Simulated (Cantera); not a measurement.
An isothermal, constant-pressure homogeneous reactor starts with 0.430 % C₂H₆, 0.560 % O₂, 99.0 % N₂, at 1325 K and 7500 Torr.

Computed with Cantera and GRI-Mech 3.0 (53 species, 325 reactions).

x: mole fraction; the columns are a selection and need not sum to one.

| t (s) | x C₂H₆ | x O₂ | x C₂H₄ | x CH₂ | x H₂ | x CO |
|---|---|---|---|---|---|---|
| 5.00e-6 | 0.00430 | 0.00560 | 8.45e-8 | 2.31e-12 | 5.87e-8 | 1.09e-11 |
| 3.52e-5 | 0.00428 | 0.00559 | 1.88e-5 | 3.57e-10 | 1.45e-5 | 2.07e-8 |
| 0.000247 | 0.00258 | 0.00517 | 0.00146 | 1.40e-8 | 0.00126 | 0.000128 |
| 0.00174 | … | … | … | … | … | … |
| 0.0122 | … | … | … | … | 0.00499 | 0.00514 |
| 0.0862 | 1.79e-6 | 5.07e-5 | 0.000135 | 2.04e-10 | 0.00512 | 0.00532 |
| 0.606 | 2.99e-7 | 3.45e-6 | 8.95e-5 | 7.92e-12 | 0.00519 | 0.00529 |
| 4.26 | 2.28e-7 | 8.37e-11 | 8.97e-5 | 1.82e-12 | 0.00539 | 0.00512 |
| 30.0 | 2.31e-7 | <1e-12 | 9.54e-5 | 1.51e-12 | 0.00601 | 0.00457 |

**Question.** Complete the blanks.

**Answer.** 
- 0.00174, x C₂H₆: 4.70e-5
- 0.00174, x O₂: 0.00143
- 0.00174, x C₂H₄: 0.00108
- 0.00174, x CH₂: 3.03e-8
- 0.00174, x H₂: 0.00455
- 0.00174, x CO: 0.00397
- 0.0122, x C₂H₆: 1.01e-5
- 0.0122, x O₂: 0.000304
- 0.0122, x C₂H₄: 0.000348
- 0.0122, x CH₂: 2.57e-9
